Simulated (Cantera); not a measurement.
A closed system holds: 1 mol TEOS, a varied amount of O2, at 0.0100 bar.

Equilibrium computed with Cantera from the NASA thermochemical tables; the gas is ideal and each condensed phase is pure. Candidate condensed phases: C, C6H6, C7H8, C8H18, H2O, Si, SiC, SiO2; 123 gas species. The feed counts by its element totals alone. Mutual solubility and eutectic melting of coexisting phases are not modelled. The tables hold silica as quartz up to 1696 K and as liquid above; real silica turns to tridymite and cristobalite and melts near 1996 K. The numbers say what is thermodynamically allowed, not how fast it happens.

Question: What condenses at these points (T in K, n(O2) in mol): (1123, 10); (673, 1.9); (973, 10); (673, 15); (1723, 1.9); (1423, 1.9)?

Answer: 
| T (K) | n(O2) in mol | condensed phases | Si condensed (%) |
|---|---|---|---|
| 1123 | 10 | SiO2 | 100.0 |
| 673 | 1.9 | C + SiO2 | 100.0 |
| 973 | 10 | SiO2 | 100.0 |
| 673 | 15 | SiO2 | 100.0 |
| 1723 | 1.9 | SiC | 60.0 |
| 1423 | 1.9 | SiC + SiO2 | 98.3 |
